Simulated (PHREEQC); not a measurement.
PHREEQC input (ion-association model, wateq4f.dat):

```
SOLUTION 1
  temp 25
  units mol/kgw
  pH 7 charge
  S(6) 0.016
  Cd 0.016
  Cl 0.00747
  Na 0.00067
  Ni 0.0034
SOLUTION 2
  temp 25
  units mol/kgw
  pH 7 charge
  I 0.12
  Cl 0.17
  K 0.17
END
SELECTED_OUTPUT 1
  -reset false
  -pH true
  -pe true
  -ionic_strength true
  -water true
  -totals Cd Cl I K Na Ni S S(-2) S(6)
  -molalities H+ Cd+2 Cl- I- K+ Na+ Ni+2 SO4-2 NaSO4- KSO4-
    HSO4- H2S HS- S-2 O2 OH- CdCl+ CdCl2 CdCl3- CdOH+
    Cd(OH)2 Cd(OH)3- Cd(OH)4-2 Cd2OH+3 CdOHCl CdSO4 CdHS+ Cd(HS)2 Cd(HS)3- Cd(HS)4-2
    NiCl+ NiOH+ Ni(OH)2 Ni(OH)3- NiSO4 CdI+ CdI2 Cd(SO4)2-2 NiCl2 Ni(SO4)2-2
  -equilibrium_phases Cd(OH)2 CdOHCl Ni(OH)2 Ni4(OH)6SO4 Halite Mirabilite Morenosite
PRINT
  -reset false
MIX 1
  1 1
  2 0
EQUILIBRIUM_PHASES 1
  Cd(OH)2 0 0
  CdOHCl 0 0
  Ni(OH)2 0 0
  Ni4(OH)6SO4 0 0
  Halite 0 0
  Mirabilite 0 0
  Morenosite 0 0
  O2(g) -0.68 10
END
# ... the last block is repeated for the other 10 points of share of solution B
```

Selected output (columns that matter, 11 of 11 rows; share of solution B added in front):

```
share of solution B	pH	mu	Cd	Cl	I	K	Na	Ni	S	m_H+	m_Cd+2	m_Cl-	m_I-	m_K+
0	6.0512	0.045164	0.016	0.00747	0	0	0.00067	0.0034	0.016	1.0361e-06	0.0085188	0.005368	0	0
0.1	2.1229	0.062898	0.0144	0.023723	0.012	0.017	0.000603	0.00306	0.0144	0.0089245	0.005035	0.01935	0.0086001	0.016614
0.2	1.7954	0.082933	0.0128	0.039976	0.024	0.034	0.000536	0.00272	0.0128	0.019229	0.0031509	0.035069	0.018667	0.033447
0.3	1.5982	0.10528	0.0112	0.056229	0.036	0.051	0.000469	0.00238	0.0112	0.030635	0.0020486	0.051556	0.029772	0.05042
0.4	1.4583	0.12936	0.0096	0.072482	0.048	0.068	0.000402	0.00204	0.0096	0.042718	0.0013629	0.068351	0.041596	0.067459
0.5	1.3508	0.15464	0.008	0.088735	0.06	0.085	0.000335	0.0017	0.008	0.0552	0.00091106	0.085263	0.053932	0.084528
0.6	1.264	0.18076	0.0064	0.10499	0.072	0.102	0.000268	0.00136	0.0064	0.067926	0.00059917	0.10221	0.06665	0.10161
0.7	1.1915	0.20748	0.0048	0.12124	0.084	0.119	0.000201	0.00102	0.0048	0.08081	0.00037634	0.11917	0.079667	0.11871
0.8	1.1294	0.23466	0.0032	0.13749	0.096	0.136	0.000134	0.00068	0.0032	0.093802	0.00021315	0.13613	0.092924	0.1358
0.9	1.075	0.26219	0.0016	0.15375	0.108	0.153	6.7e-05	0.00034	0.0016	0.10687	9.1573e-05	0.15307	0.10638	0.1529
1	1.0268	0.29	0	0.17	0.12	0.17	0	0	0	0.12	0	0.17	0.12	0.17
```

Species that the database lacks are ignored.
